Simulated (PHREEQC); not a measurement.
PHREEQC input (ion-association model, wateq4f.dat):

```
SOLUTION_SPECIES
  PO4-3 + 3H+ = H3PO4  # constants of phreeqc.dat
    -log_k 21.721
    -delta_h -10.1 kJ
SOLUTION 1
  temp 25
  units mol/kgw
  pH 7 charge
  P 0.04
  K 0.0418
  Cl 0.0018
END
```

Output (species under 1e-08 mol/kgw left out):

```
Initial solution 1.

-----------------------------Solution composition------------------------------

	Elements           Molality       Moles

	Cl                1.800e-03   1.800e-03
	K                 4.180e-02   4.180e-02
	P                 4.000e-02   4.000e-02

----------------------------Description of solution----------------------------

                                       pH  =   4.567      Charge balance
                                       pe  =   4.000
                        Activity of water  =   0.999
                 Ionic strength (mol/kgw)  =   4.198e-02
                       Mass of water (kg)  =   1.000e+00
                 Total alkalinity (eq/kg)  =  -6.965e-11
                       Temperature (°C)  =  25.00
                  Electrical balance (eq)  =   1.756e-10
 Percent error, 100*(Cat-|An|)/(Cat+|An|)  =   0.00
                               Iterations  =   9
                                  Total H  = 1.110924e+02
                                  Total O  = 5.566622e+01

----------------------------Distribution of species----------------------------

                                               Log       Log       Log    mole V
   Species          Molality    Activity  Molality  Activity     Gamma  cm³/mol

   H+              3.146e-05   2.708e-05    -4.502    -4.567    -0.065      0.00
   H2O             5.551e+01   9.986e-01     1.744    -0.001     0.000     18.07
Cl            1.800e-03
   Cl-             1.800e-03   1.484e-03    -2.745    -2.829    -0.084     (0)
K             4.180e-02
   K+              4.179e-02   3.445e-02    -1.379    -1.463    -0.084     (0)
   KHPO4-          6.114e-06   5.125e-06    -5.214    -5.290    -0.077     (0)
P             4.000e-02
   H2PO4-          3.971e-02   3.328e-02    -1.401    -1.478    -0.077     (0)
   HPO4-2          1.568e-04   7.630e-05    -3.805    -4.117    -0.313     (0)
   H3PO4           1.314e-04   1.327e-04    -3.881    -3.877     0.004     (0)
   KHPO4-          6.114e-06   5.125e-06    -5.214    -5.290    -0.077     (0)

------------------------------Saturation indices-------------------------------

  Phase               SI** log IAP   log K(298 K,   1 atm)

  H2(g)           -17.13    -20.28   -3.15  H2
  H2O(g)           -1.51     -0.00    1.51  H2O
  O2(g)           -48.92    -51.81   -2.89  O2

**For a gas, SI = log10(fugacity). Fugacity = pressure * phi / 1 atm.
  For ideal gases, phi = 1.
```

This is a speciation only: nothing precipitates in the calculation. Species that the database lacks are ignored. H3PO4, which wateq4f.dat lacks, is added to it with the constant of phreeqc.dat. Rows of some solids may be left out of the saturation table. The pe isn't typed and stays at its default of 4, so the indices of metals, sulfur and redox gases mean little.
